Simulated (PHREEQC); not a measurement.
PHREEQC input (ion-association model, phreeqc.dat):

```
SOLUTION 1
  temp 25
  units mmol/kgw
  pH 7 charge
  F 17
  Cl 0.76
  Ca 0.38
  S(6) 3.1
  Mn(2) 3.1
END
```

Output (species under 1e-12 mol/kgw left out):

```
Initial solution 1.

-----------------------------Solution composition------------------------------

	Elements           Molality       Moles

	Ca                3.800e-04   3.800e-04
	Cl                7.600e-04   7.600e-04
	F                 1.700e-02   1.700e-02
	Mn(2)             3.100e-03   3.100e-03
	S(6)              3.100e-03   3.100e-03

----------------------------Description of solution----------------------------

                                       pH  =   2.538      Charge balance
                                       pe  =   4.000
    Specific Conductance (µS/cm,  25°C)  = 1846
                        Density (g/cm³)  =   0.99771
                               Volume (L)  =   1.00315
                        Activity of water  =   1.000
                 Ionic strength (mol/kgw)  =   1.439e-02
                       Mass of water (kg)  =   1.000e+00
                 Total alkalinity (eq/kg)  =  -1.700e-02
                       Temperature (°C)  =  25.00
                  Electrical balance (eq)  =  -9.182e-13
 Percent error, 100*(Cat-|An|)/(Cat+|An|)  =  -0.00
                               Iterations  =   7
                                  Total H  = 1.110294e+02
                                  Total O  = 5.551862e+01

----------------------------Distribution of species----------------------------

                                               Log       Log       Log    mole V
   Species          Molality    Activity  Molality  Activity     Gamma  cm³/mol

   H+              3.216e-03   2.899e-03    -2.493    -2.538    -0.045      0.00
   OH-             3.950e-12   3.490e-12   -11.403   -11.457    -0.054     -4.01
   H2O             5.551e+01   9.995e-01     1.744    -0.000     0.000     18.07
Ca            3.800e-04
   Ca+2            3.287e-04   2.064e-04    -3.483    -3.685    -0.202    -17.87
   CaSO4           5.026e-05   5.043e-05    -4.299    -4.297     0.001      7.50
   CaHSO4+         1.084e-06   9.608e-07    -5.965    -6.017    -0.052     (0)
Cl            7.600e-04
   Cl-             7.549e-04   6.677e-04    -3.122    -3.175    -0.053     18.16
   MnCl+           5.134e-06   4.564e-06    -5.290    -5.341    -0.051     -3.03
   MnCl2           1.326e-09   1.330e-09    -8.878    -8.876     0.001     85.89
F             1.700e-02
   HF              1.317e-02   1.322e-02    -1.880    -1.879     0.001     12.50
   F-              3.441e-03   3.040e-03    -2.463    -2.517    -0.054     -1.23
   HF2-            1.739e-04   1.542e-04    -3.760    -3.812    -0.052     22.14
   MnF+            3.969e-05   3.529e-05    -4.401    -4.452    -0.051     (0)
Mn(2)         3.100e-03
   Mn+2            2.647e-03   1.678e-03    -2.577    -2.775    -0.198    -19.62
   MnSO4           4.086e-04   4.100e-04    -3.389    -3.387     0.001     22.54
   MnF+            3.969e-05   3.529e-05    -4.401    -4.452    -0.051     (0)
   MnCl+           5.134e-06   4.564e-06    -5.290    -5.341    -0.051     -3.03
   MnCl2           1.326e-09   1.330e-09    -8.878    -8.876     0.001     85.89
   MnOH+           1.673e-11   1.487e-11   -10.777   -10.828    -0.051     (0)
S(6)          3.100e-03
   SO4-2           2.203e-03   1.374e-03    -2.657    -2.862    -0.205     14.85
   HSO4-           4.369e-04   3.872e-04    -3.360    -3.412    -0.052     40.36
   MnSO4           4.086e-04   4.100e-04    -3.389    -3.387     0.001     22.54
   CaSO4           5.026e-05   5.043e-05    -4.299    -4.297     0.001      7.50
   CaHSO4+         1.084e-06   9.608e-07    -5.965    -6.017    -0.052     (0)

------------------------------Saturation indices-------------------------------

  Phase               SI** log IAP   log K(298 K,   1 atm)

  Fluorite          1.88     -8.72  -10.60  CaF2
  Gypsum           -1.97     -6.55   -4.58  CaSO4:2H2O
  H2(g)           -13.12    -16.23   -3.10  H2
  H2O(g)           -1.50     -0.00    1.50  H2O
  Hausmannite     -41.05     19.98   61.03  Mn3O4
  Manganite       -16.50      8.84   25.34  MnOOH
  O2(g)           -57.04    -59.93   -2.89  O2
  Pyrochroite     -12.90      2.30   15.20  Mn(OH)2
  Pyrolusite      -26.00     15.38   41.38  MnO2:H2O

**For a gas, SI = log10(fugacity). Fugacity = pressure * phi / 1 atm.
  For ideal gases, phi = 1.
```

This is a speciation only: nothing precipitates in the calculation. The solution is supersaturated, for example in Fluorite, so a real one may precipitate; this is no full list. Rows of some solids may be left out of the saturation table. The pe isn't typed and stays at its default of 4, so the indices of metals, sulfur and redox gases mean little.
